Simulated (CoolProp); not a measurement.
A simple Rankine cycle with isopentane: condensing at 332.15 K, boiler at 0.951 MPa, turbine inlet 391.4 K, turbine efficiency 0.65, pump efficiency 0.7, no recuperator. Each further row changes one setting.

Values from CoolProp's reference Helmholtz-energy equation of state, Lemmon 2006. It is a short technical equation, of lower accuracy than the large ones.

```tsv
case	thermal efficiency (%)	net work (kJ/kg)	heat in (kJ/kg)	turbine exit temperature (K)	volume ratio over the turbine
as stated	7.2	?	412	365.2	3.91
turbine inlet 411.4 K	7.0	?	459	386.7	3.81
condensing temperature 324.15 K	8.2	35.2	431	361.4	?
boiler pressure 0.666 MPa	5.4	?	423	374.1	2.60
turbine efficiency 0.55	?	24.8	412	?	?
```

Question: Fill in the missing entries.

Answer: 
- as stated, net work (kJ/kg): 29.7
- turbine inlet 411.4 K, net work (kJ/kg): 32.3
- condensing temperature 324.15 K, volume ratio over the turbine: 4.92
- boiler pressure 0.666 MPa, net work (kJ/kg): 22.8
- turbine efficiency 0.55, thermal efficiency (%): 6.0
- turbine efficiency 0.55, turbine exit temperature (K): 367.5
- turbine efficiency 0.55, volume ratio over the turbine: 3.94
